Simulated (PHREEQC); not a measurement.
Predominance of As at 25 °C: total As 2e-05 mol/kgw, in an inert sodium salt; pH is set by adding NaOH or an inert acid, and the ionic strength runs from 0.10 to 0.24 mol/kgw over the map. No CO2 enters from the air. The second axis is pe, inside the stability field of water, with full redox equilibrium. Solids allowed: Arsenolite, As_native. Others were left out.  Each point names the form that holds most of the As.

The numbers come from PHREEQC with the ion-association model, wateq4f.dat.

Problem. Which form predominates at each of these points? (1) pH 10, pe 6 (Eh 0.35 V); (2) pH 1, pe 0 (Eh 0.00 V); (3) pH 9, pe 8 (Eh 0.47 V); (4) pH 5, pe 8 (Eh 0.47 V); (5) pH 1, pe 10 (Eh 0.59 V).

Solution. (1) HAsO4-2; (2) As_native (solid); (3) HAsO4-2; (4) H2AsO4-; (5) H3AsO4 (aq).

Phases and species missing from the database can't appear, and slow reactions may keep a real system off this map.
